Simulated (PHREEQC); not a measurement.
Synthetic water in mg/L, 25 °C, pH 3.74, pe 8.2: Na 95.9; K 1.04; Ca 216; Mg 30; Cl 155; S(6) as SO4 1270; Cu(2) 14.8; Zn 1.18; Li 0.401.

Na is adjusted to close the charge balance.
Valence states are taken as typed.

All values are PHREEQC results (ion-association model, wateq4f.dat), not measurements.

**Question.** Give the saturation index SI = log(IAP/K) of Tenorite (CuO), Halite (NaCl), Mirabilite (Na2SO4:10H2O), Epsomite (MgSO4:7H2O), Gypsum (CaSO4:2H2O), before anything precipitates. Which could form?

**Answer.** Tenorite -4.25; Halite -5.89; Mirabilite -4.92; Epsomite -3.56; Gypsum -0.46. All of them are undersaturated. (pH 3.74.)
